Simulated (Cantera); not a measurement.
Si + CO₂ + N₂ (thermal oxidation and active oxidation of silicon)

Charge: 1 mol Si, 0.57 mol CO₂, 150 mol N₂.

Method: chemical equilibrium by Gibbs-energy minimisation in Cantera with the NASA 1993 tables (ideal gas, pure condensed phases). Candidate condensed phases: C, Si, SiC, SiO₂, Si₂N₂O, Si₃N₄; 34 gas species. N₂ is the only nitrogen source here; it is nearly inert below about 1500 K, so the nitride shown seldom forms there in practice. Mutual solubility and eutectic melting of coexisting phases are not modelled. The tables hold silica as quartz up to 1696 K and as liquid above; real silica turns to tridymite and cristobalite and melts near 1996 K. Equilibrium is a limit: real reactors are often held back by kinetics, nucleation or transport.

**Question.** Map the stable condensed phases over T = 1025, 1075, 1125, 1175, 1225, 1275, 1325, 1375, 1425, 1475, 1525 K and P in Pa = 0.10, 1, 10, 100, 1000, 10000, 100000, 1000000.

**Answer.** 
```
T in K \ P in Pa
            0.10       1      10     100    1000   10000  100000 1000000
   1525        A       B       B       C       D       E       E       E
   1475        B       B       B       D       E       E       E       E
   1425        B       B       C       D       E       E       E       E
   1375        B       B       D       E       E       E       E       E
   1325        B       C       D       E       E       E       E       E
   1275        C       D       E       E       E       E       E       E
   1225        D       D       E       E       E       E       E       E
   1175        D       E       E       E       E       E       E       F
   1125        E       E       E       E       E       E       E       F
   1075        E       E       E       E       E       E       F       F
   1025        E       E       E       E       E       F       F       F
```
A: gas only; B: SiC; C: SiC + Si₂N₂O; D: Si₂N₂O; E: SiO₂ + Si₂N₂O; F: C + SiO₂ + Si₂N₂O.
